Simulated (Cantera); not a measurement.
Cantera run:

```python
import numpy as np
import cantera as ct

gas_names = """
    H2O2 K
""".split()
cond_names = """
    KOH(a) KOH(b) KOH(L)
""".split()


# ... load() reads the species with a 1 bar reference pressure and builds the phases ...
species = {s.name: s for s in load("nasa_gas.yaml", gas_names) + load("nasa_condensed.yaml", cond_names)}
# Each term lists the table entries of one substance; the one whose range holds T is used.
reactions = {
    'H2O2(g) + 2 K(g) = 2 KOH':
        [(-1, ['H2O2']), (-2, ['K']), (2, ['KOH(a)', 'KOH(b)', 'KOH(L)'])],
}


def pick(names, T):
    return next(species[n] for n in names if species[n].thermo.min_temp <= T <= species[n].thermo.max_temp)


results = []
for label, terms in reactions.items():
    print(label)
    print("     T/K   dH/kJ  dS/(J/K)   dG/kJ   log10 K")
    for T in [300, 725, 775, 825, 875, 925, 975, 1025]:
        used = [(nu, pick(names, T)) for nu, names in terms]
        dH = sum(nu * s.thermo.h(T) for nu, s in used) / 1e6
        dS = sum(nu * s.thermo.s(T) for nu, s in used) / 1e3
        dG = dH - T * dS / 1e3
        logK = -dG * 1e6 / (ct.gas_constant * T * np.log(10))
        results.append((label, T, dH, dS, dG, logK, [s.name for _, s in used]))
        print(f"{T:8g} {dH:8.1f} {dS:8.1f} {dG:8.1f} {logK:8.2f}")
```

It prints:

```
H2O2(g) + 2 K(g) = 2 KOH
     T/K   dH/kJ  dS/(J/K)   dG/kJ   log10 K
     300   -891.1   -397.1   -771.9   134.40
     725   -835.4   -294.9   -621.6    44.78
     775   -832.0   -290.4   -606.9    40.91
     825   -828.7   -286.3   -592.5    37.51
     875   -825.5   -282.5   -578.3    34.52
     925   -822.3   -278.9   -564.3    31.86
     975   -819.1   -275.6   -550.4    29.49
    1025   -816.0   -272.5   -536.7    27.35
```

Source: NASA polynomial tables (part measured, part estimated), evaluated in Cantera. Condensed species are held in their standard states even where they would react or evaporate.
